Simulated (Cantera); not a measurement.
A Cantera script and its output.

```python
import numpy as np
import cantera as ct

gas = ct.Solution("gri30.yaml")


def delay(T, t_max=10):
    gas.TPX = T, 500000, {'C2H4': 1, 'O2': 1.43, 'N2': 8, 'H2': 0.02}
    reactor = ct.IdealGasConstPressureReactor(gas, clone=False)
    net = ct.ReactorNet([reactor])
    net.rtol, net.atol = 1e-8, 1e-16
    while net.time < t_max:
        t_old, T_old = net.time, reactor.T
        net.step()
        if reactor.T > T + 400:  # ignition: a rise of 400 K
            return t_old + (T + 400 - T_old) / (reactor.T - T_old) * (net.time - t_old)
    return np.nan


taus = []
for T in [1025, 1075, 1125, 1175, 1225, 1275, 1325]:
    taus.append(delay(T))
    print(f"T0 = {T:6g} K   tau = {taus[-1]:.4e} s")
```

It prints:

```
T0 =   1025 K   tau = 1.8616e-02 s
T0 =   1075 K   tau = 8.0676e-03 s
T0 =   1125 K   tau = 3.0566e-03 s
T0 =   1175 K   tau = 1.0003e-03 s
T0 =   1225 K   tau = 3.1276e-04 s
T0 =   1275 K   tau = 1.0804e-04 s
T0 =   1325 K   tau = 4.3404e-05 s
```

Computed with Cantera and GRI-Mech 3.0 (53 species, 325 reactions). GRI-Mech 3.0 was tuned for natural gas; its chemistry of ethylene as a main component is partial and can be far from experiment.
